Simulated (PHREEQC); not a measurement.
Predominance of Cd at 25 °C: total Cd 1e-06 mol/kgw, in an inert sodium salt; pH is set by adding NaOH or an inert acid, and the ionic strength runs from 0.010 to 0.54 mol/kgw over the map. No CO2 enters from the air. The second axis is log10 of total C(4) in mol/kgw; Cd is present as Cd, under 0.21 atm of O2. The run lets Cd(OH)2, Otavite precipitate or redissolve, and no other solid.  Each point names the form that holds most of the Cd.

Equilibrium calculation in PHREEQC: ion-association model, wateq4f.dat.

Problem. Which form predominates at each of these points? (1) pH 13, log total C(4) -3.5; (2) pH 6.25, log total C(4) -7; (3) pH 8.5, log total C(4) -2; (4) pH 4.56, log total C(4) -1; (5) pH 13, log total C(4) -2; (6) pH 8.5, log total C(4) -1.

Solution. (1) Cd(OH)2 (solid); (2) Cd+2; (3) Otavite (solid); (4) Cd+2; (5) Cd(OH)2 (solid); (6) Otavite (solid).

Phases and species missing from the database can't appear, and slow reactions may keep a real system off this map.
